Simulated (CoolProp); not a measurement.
A single-stage vapour-compression cycle with the fluid: evaporating at 311.15 K (dew point), condensing at 348.15 K (bubble point), superheat 8 K, subcooling 0 K, compressor efficiency 0.7, no pressure losses. The same conditions are run with several fluids, on thermodynamics alone (safety and materials aside).

Computed with CoolProp (reference Helmholtz-energy equation of state of each fluid (1,2-dichloroethane: Thol 2015; R365MFC: Lemmon 2016; acetone: Lemmon 2006; sulfur dioxide: Gao 2016; hydrogen sulfide: Lemmon 2006; R227EA: Lemmon 2016)).

```json
[
 {"fluid": "1,2-dichloroethane", "cooling COP": "5.38", "pressure ratio": "4.06", "discharge temperature (K)": "385.2", "refrigerating effect (kJ/kg)": "306", "volumetric capacity (kJ/m³)": "218"},
 {"fluid": "R365MFC", "cooling COP": "4.91", "pressure ratio": "3.27", "discharge temperature (K)": "351.3", "refrigerating effect (kJ/kg)": "144", "volumetric capacity (kJ/m³)": "783"},
 {"fluid": "acetone", "cooling COP": "5.30", "pressure ratio": "3.55", "discharge temperature (K)": "381.1", "refrigerating effect (kJ/kg)": "450", "volumetric capacity (kJ/m³)": "532"},
 {"fluid": "sulfur dioxide", "cooling COP": "4.98", "pressure ratio": "2.70", "discharge temperature (K)": "414.3", "refrigerating effect (kJ/kg)": "295", "volumetric capacity (kJ/m³)": "4600"},
 {"fluid": "hydrogen sulfide", "cooling COP": "4.15", "pressure ratio": "2.12", "discharge temperature (K)": "403.0", "refrigerating effect (kJ/kg)": "301", "volumetric capacity (kJ/m³)": "13300"},
 {"fluid": "R227EA", "cooling COP": "3.89", "pressure ratio": "2.50", "discharge temperature (K)": "352.2", "refrigerating effect (kJ/kg)": "62.7", "volumetric capacity (kJ/m³)": "3180"}
]
```
